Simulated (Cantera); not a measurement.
An isothermal, constant-pressure homogeneous reactor starts with 0.585 % C₂H₆, 0.287 % O₂, 99.1 % N₂, at 1323 K and 760 Torr.

Cantera simulation using GRI-Mech 3.0 (53 species, 325 reactions); the numbers are that mechanism's predictions, not measurements. GRI-Mech 3.0 stops at C3 and has no aromatics, soot or wall deposition, so with more carbon than oxygen in the feed, carbon stays in small species such as C2H2 where larger ones or solid carbon would form.

x: mole fraction; the columns are a selection and need not sum to one.

```
t (s)      x C₂H₆      x O₂     x C₂H     x H₂O     x HCN    x H₂O₂
--------  -------  --------  --------  --------  --------  --------
1.00e-6   0.00585   0.00287    <1e-12    <1e-12    <1e-12    <1e-12
5.99e-6   0.00585   0.00287    <1e-12  1.34e-10    <1e-12    <1e-12
3.59e-5   0.00584   0.00287    <1e-12   2.37e-8    <1e-12    <1e-12
0.000215  0.00573   0.00287    <1e-12   5.63e-6  9.91e-12   1.38e-9
0.00129         …   0.00273  1.38e-10         …         …         …
0.00774   6.91e-5   0.00102   2.55e-9   0.00140   9.32e-8   3.10e-9
0.0464    8.52e-6  0.000236  6.00e-10   0.00196   1.49e-7  3.35e-10
0.278     1.64e-6   5.17e-5  1.56e-10   0.00211   1.55e-7  4.36e-11
1.67      2.47e-7   6.00e-6  4.37e-11   0.00213   1.55e-7  2.38e-12
10.0      1.26e-7   2.07e-8  2.94e-11   0.00211   1.55e-7    <1e-12
```

### Question
Fill in the missing entries.

### Answer

- 0.00129, x C₂H₆: 0.00381
- 0.00129, x H₂O: 0.000177
- 0.00129, x HCN: 1.54e-9
- 0.00129, x H₂O₂: 1.19e-8
